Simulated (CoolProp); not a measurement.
The fluid at 237.62 K and 0.39 MPa expands adiabatically to 0.0265 MPa with isentropic efficiency 0.85. The same conditions are run with several fluids, on thermodynamics alone (safety and materials aside).

Computed with CoolProp (reference Helmholtz-energy equation of state of each fluid (CH3F (R41): Lemmon 2006; oxygen: Schmidt 1985; CHF3 (R23): Penoncello 2003; fluorine: de Reuck 1990)).

### Question
Rank CH3F (R41), oxygen, CHF3 (R23), fluorine by work (kJ/kg), highest first.

### Answer
CH3F (R41) (99.3), oxygen (97.8), fluorine (83.0), CHF3 (R23) (49.2)

| fluid | final temperature (K) | final phase | final density (kg/m³) |
|---|---|---|---|
| CH3F (R41) | 173.4 | two-phase, vapour fraction 0.908 | 0.702 |
| oxygen | 128.9 | gas | 0.794 |
| CHF3 (R23) | 170.8 | two-phase, vapour fraction 0.942 | 1.41 |
| fluorine | 130.0 | gas | 0.934 |
